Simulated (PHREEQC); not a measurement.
PHREEQC input (ion-association model, phreeqc.dat):

```
SOLUTION 1
  temp 25
  units mmol/kgw
  pH 7 charge
END
USE solution 1
INCREMENTAL_REACTIONS true
KINETICS 1
  Pyrite
    -m0 0.054
    -parms 0.2 0.67 0.5 -0.11
  -steps 125000 125000 125000 125000 125000 125000 125000 125000 125000 125000 125000 125000 125000 125000 125000 125000
  -cvode true
EQUILIBRIUM_PHASES 1
  Goethite 0 0
  O2(g) -0.68 10
SELECTED_OUTPUT 1
  -reset false
  -pH true
  -pe true
  -ionic_strength true
  -water true
  -kinetic_reactants Pyrite
  -totals Fe S Fe(2) Fe(3) S(-2) S(6)
  -molalities H+ Fe+2 SO4-2 OH- O2 HSO4- S-2 HS- H2S FeOH+
    Fe(OH)3- FeSO4 FeHSO4+ Fe(HS)2 Fe(HS)3- Fe+3 FeOH+2 Fe(OH)2+ Fe(OH)3 Fe(OH)4-
    Fe(OH)2 Fe2(OH)2+4 Fe3(OH)4+5 FeSO4+ FeHSO4+2 Fe(SO4)2-
  -equilibrium_phases Goethite
  -saturation_indices Pyrite
PRINT
  -reset false
END
```

Selected output (columns that matter, 12 of 16 rows; time (s) added in front):

```
time (s)	pH	mu	Fe	S	m_H+	m_SO4-2	m_OH-	m_FeOH+2	m_Fe(OH)2+	Goethite	si_Pyrite	k_Pyrite	dk_Pyrite
125000	4.7797	2.5051e-05	3.782e-12	8.359e-06	1.6705e-05	8.3458e-06	6.1298e-10	1.8231e-13	3.5717e-12	4.1795e-06	-240.9	0.053996	-4.1795e-06
250000	4.5084	4.6865e-05	7.3558e-12	1.5652e-05	3.1259e-05	1.5606e-05	3.2897e-10	6.4109e-13	6.6835e-12	7.8261e-06	-239.28	0.053992	-3.6466e-06
500000	4.2384	8.7483e-05	1.4785e-11	2.9266e-05	5.8375e-05	2.9108e-05	1.7717e-10	2.2489e-12	1.2482e-11	1.4633e-05	-237.67	0.053985	-3.3459e-06
625000	4.1517	0.00010691	1.8704e-11	3.5793e-05	7.135e-05	3.5557e-05	1.4527e-10	3.3674e-12	1.5257e-11	1.7896e-05	-237.15	0.053982	-3.2631e-06
750000	4.081	0.00012592	2.2774e-11	4.219e-05	8.4055e-05	4.1865e-05	1.2356e-10	4.6831e-12	1.7974e-11	2.1095e-05	-236.73	0.053979	-3.1986e-06
1e+06	3.9695	0.00016297	3.139e-11	5.4685e-05	0.00010883	5.4145e-05	9.5761e-11	7.8789e-12	2.3272e-11	2.7343e-05	-236.07	0.053973	-3.1016e-06
1.125e+06	3.924	0.00018111	3.5943e-11	6.0812e-05	0.00012096	6.0147e-05	8.6291e-11	9.7485e-12	2.5867e-11	3.0406e-05	-235.8	0.05397	-3.0634e-06
1.375e+06	3.8464	0.00021672	4.5556e-11	7.2872e-05	0.0001448	7.1925e-05	7.2288e-11	1.401e-11	3.0966e-11	3.6436e-05	-235.34	0.053964	-2.9999e-06
1.5e+06	3.8129	0.00023425	5.062e-11	7.8818e-05	0.00015653	7.7715e-05	6.6954e-11	1.6396e-11	3.3476e-11	3.9409e-05	-235.14	0.053961	-2.9731e-06
1.625e+06	3.782	0.00025161	5.5859e-11	8.4715e-05	0.00016816	8.3446e-05	6.2401e-11	1.8947e-11	3.5964e-11	4.2357e-05	-234.95	0.053958	-2.9486e-06
1.875e+06	3.7269	0.00028588	6.687e-11	9.6379e-05	0.00019113	9.4748e-05	5.5029e-11	2.4535e-11	4.0877e-11	4.8189e-05	-234.63	0.053952	-2.9057e-06
2e+06	3.7021	0.00030281	7.2648e-11	0.00010215	0.00020248	0.00010033	5.2e-11	2.7567e-11	4.3306e-11	5.1076e-05	-234.48	0.053949	-2.8866e-06
```
